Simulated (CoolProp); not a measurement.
A single-stage vapour-compression cycle with the fluid: evaporating at 241.15 K (dew point), condensing at 299.15 K (bubble point), superheat 2 K, subcooling 2 K, compressor efficiency 0.9, no pressure losses. The same conditions are run with several fluids, on thermodynamics alone (safety and materials aside).

Computed with CoolProp (reference Helmholtz-energy equation of state of each fluid (1-butene: Lemmon 2005; R124: de Vries 1995; vinyl chloride: Thol 2022; trans-2-butene: Lemmon 2005; R507A: Lemmon 2003; sulfur dioxide: Gao 2016)). Blends and air are pseudo-pure fits.

```tsv
fluid	cooling COP	pressure ratio	discharge temperature (K)	refrigerating effect (kJ/kg)	volumetric capacity (kJ/m³)
1-butene	3.04	9.32	316.5	296	275
R124	[?]	9.80	308.2	116	[?]
vinyl chloride	3.10	9.02	356.5	288	407
trans-2-butene	3.07	[?]	316.6	313	209
R507A	2.65	6.72	312.4	112	1150
sulfur dioxide	[?]	11.9	421.2	333	364
```

### Question
What belongs in the gaps?

### Answer

- R124, cooling COP: 2.91
- R124, volumetric capacity (kJ/m³): 322
- trans-2-butene, pressure ratio: 10.2
- sulfur dioxide, cooling COP: 2.97
